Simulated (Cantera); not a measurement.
Source: NASA polynomial tables (part measured, part estimated), evaluated in Cantera. Values are per mole of reaction as written; species without (g) are pure solids or liquids, kept so even where they would boil at 1 bar.

CO₂(g) + 2 Cu → 2 CuO + C

```json
[
 {"T (K)": "300", "ΔH° (kJ)": "[?]", "ΔS° (J/K)": "[?]", "ΔG° (kJ)": "[?]", "log10 K": "[?]"},
 {"T (K)": "725", "ΔH° (kJ)": "[?]", "ΔS° (J/K)": "[?]", "ΔG° (kJ)": "[?]", "log10 K": "[?]"},
 {"T (K)": "825", "ΔH° (kJ)": "90.1", "ΔS° (J/K)": "-173.3", "ΔG° (kJ)": "233.1", "log10 K": "-14.76"},
 {"T (K)": "925", "ΔH° (kJ)": "[?]", "ΔS° (J/K)": "[?]", "ΔG° (kJ)": "[?]", "log10 K": "[?]"},
 {"T (K)": "1025", "ΔH° (kJ)": "94.2", "ΔS° (J/K)": "-168.9", "ΔG° (kJ)": "267.3", "log10 K": "-13.62"},
 {"T (K)": "1125", "ΔH° (kJ)": "[?]", "ΔS° (J/K)": "[?]", "ΔG° (kJ)": "[?]", "log10 K": "[?]"}
]
```

**Question.** Fill in the missing entries.

**Answer.** 
- 300, ΔH° (kJ): 81.4
- 300, ΔS° (J/K): -189.1
- 300, ΔG° (kJ): 138.1
- 300, log10 K: -24.05
- 725, ΔH° (kJ): 88.1
- 725, ΔS° (J/K): -175.9
- 725, ΔG° (kJ): 215.7
- 725, log10 K: -15.54
- 925, ΔH° (kJ): 92.2
- 925, ΔS° (J/K): -171.0
- 925, ΔG° (kJ): 250.3
- 925, log10 K: -14.14
- 1125, ΔH° (kJ): 96.2
- 1125, ΔS° (J/K): -167.0
- 1125, ΔG° (kJ): 284.1
- 1125, log10 K: -13.19
